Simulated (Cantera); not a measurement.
A freely propagating, adiabatic, planar premixed flame of C2H4 : O2 : N2 = 1 : 2.14 : 8.06 (molar parts), equivalence ratio 1.4, unburnt at 448 K and 3.20 bar; mixture-averaged transport, grid criteria slope 0.08 and curve 0.16, no radiation.

Cantera simulation using GRI-Mech 3.0 (53 species, 325 reactions); the numbers are that mechanism's predictions, not measurements. GRI-Mech 3.0 was tuned for natural gas; its chemistry of ethylene as a main component is partial and can be far from experiment. Burning velocities carry a grid error of a few per cent, more on coarse grids.

Task: What does this change do: inlet temperature 448 to 625 K?

Result: 
```
quantity                     before      after
------------------------  ---------  ---------
laminar burning velocity   126 cm/s   236 cm/s
thermal thickness         0.0809 mm  0.0753 mm
peak x(H2O2)               0.000275   0.000255
peak x(C2H)                 1.74e-5    2.80e-5
```

Task: What does this change do: O2 2.14 to 1.7 parts?

Result: 
```
quantity                     before      after
------------------------  ---------  ---------
laminar burning velocity   126 cm/s  47.6 cm/s
thermal thickness         0.0809 mm   0.164 mm
peak x(H2O2)               0.000275   0.000507
peak x(C2H)                 1.74e-5    1.89e-6
```
